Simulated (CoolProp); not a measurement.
The fluid at 293.15 K and 1.32 MPa flows at 0.092 m/s in a round tube of 100 mm bore and 15 µm roughness, fully developed (64/Re and Nu = 3.66 if laminar; Colebrook and Gnielinski if turbulent). The same conditions are run with several fluids, on thermodynamics alone (safety and materials aside).

The numbers come from the reference Helmholtz-energy equation of state of each fluid (c-C4F8 (RC318): Platzer 1990; toluene: Lemmon 2006; ethanol: Schroeder 2014; n-dodecane: Lemmon 2004; R236EA: Rui 2013) in CoolProp. The equations of Platzer and Polt are older, rougher fits.

Problem. Rank c-C4F8 (RC318), toluene, ethanol, n-dodecane, R236EA by Reynolds number, highest first.

Solution. c-C4F8 (RC318) (35000), R236EA (31700), toluene (13500), ethanol (6050), n-dodecane (4570)

```csv
fluid,Darcy friction factor,pressure drop (Pa/m),heat-transfer coefficient (W/(m² K)),mass flow (kg/h)
c-C4F8 (RC318),0.0231,1.49,159,3970
toluene,0.0289,1.06,141,2260
ethanol,0.0356,1.19,111,2060
n-dodecane,0.0385,1.22,76.0,1950
R236EA,0.0236,1.44,177,3760
```

Transport values come from each fluid's own correlations; those of c-C4F8 (RC318), R236EA are estimates that may be off by 10 % or more.
